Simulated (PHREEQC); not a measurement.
Part of a PHREEQC output (ion-association model, wateq4f.dat) (species under 1e-09 mol/kgw left out):

```
Initial solution 1.

-----------------------------Solution composition------------------------------

	Elements           Molality       Moles

	Cl                1.324e-01   1.324e-01
	Li                2.400e-03   2.400e-03
	Na                1.840e-04   1.840e-04
	S(6)              9.200e-05   9.200e-05

----------------------------Description of solution----------------------------

                                       pH  =   0.976      Charge balance
                                       pe  =   4.000
                        Activity of water  =   0.995
                 Ionic strength (mol/kgw)  =   1.325e-01
                       Mass of water (kg)  =   1.000e+00
                 Total alkalinity (eq/kg)  =  -1.300e-01
                       Temperature (°C)  =  25.00
                  Electrical balance (eq)  =  -3.706e-17
 Percent error, 100*(Cat-|An|)/(Cat+|An|)  =  -0.00
                               Iterations  =   9
                                  Total H  = 1.111424e+02
                                  Total O  = 5.550658e+01

----------------------------Distribution of species----------------------------

                                               Log       Log       Log    mole V
   Species          Molality    Activity  Molality  Activity     Gamma  cm³/mol

   H+              1.299e-01   1.057e-01    -0.886    -0.976    -0.089      0.00
   H2O             5.551e+01   9.955e-01     1.744    -0.002     0.000     18.07
Cl            1.324e-01
   Cl-             1.324e-01   9.840e-02    -0.878    -1.007    -0.129     (0)
Li            2.400e-03
   Li+             2.400e-03   1.871e-03    -2.620    -2.728    -0.108     (0)
   LiSO4-          5.937e-08   4.543e-08    -7.226    -7.343    -0.116     (0)
Na            1.840e-04
   Na+             1.840e-04   1.410e-04    -3.735    -3.851    -0.116     (0)
   NaSO4-          5.096e-09   3.930e-09    -8.293    -8.406    -0.113     (0)
S(6)          9.200e-05
   HSO4-           7.552e-05   5.719e-05    -4.122    -4.243    -0.121     (0)
   SO4-2           1.642e-05   5.563e-06    -4.785    -5.255    -0.470     (0)
   LiSO4-          5.937e-08   4.543e-08    -7.226    -7.343    -0.116     (0)
   NaSO4-          5.096e-09   3.930e-09    -8.293    -8.406    -0.113     (0)

------------------------------Saturation indices-------------------------------

  Phase               SI** log IAP   log K(298 K,   1 atm)

  H2(g)            -9.95    -13.10   -3.15  H2
  H2O(g)           -1.51     -0.00    1.51  H2O
  Halite           -6.44     -4.86    1.58  NaCl
  Mirabilite      -11.86    -12.98   -1.11  Na2SO4:10H2O
  O2(g)           -63.29    -66.18   -2.89  O2
  Thenardite      -12.78    -12.96   -0.18  Na2SO4

**For a gas, SI = log10(fugacity). Fugacity = pressure * phi / 1 atm.
  For ideal gases, phi = 1.
```

Question: What share of the S does its main species hold, and what mean charge does dissolved S carry?

Answer: HSO4- holds 82 % of the S; over all its species the charge per S is -1.18.

Precipitation was switched off in this run. Species that the database lacks are ignored. Rows of some solids may be left out of the saturation table. The pe isn't typed and stays at its default of 4, so the indices of metals, sulfur and redox gases mean little.
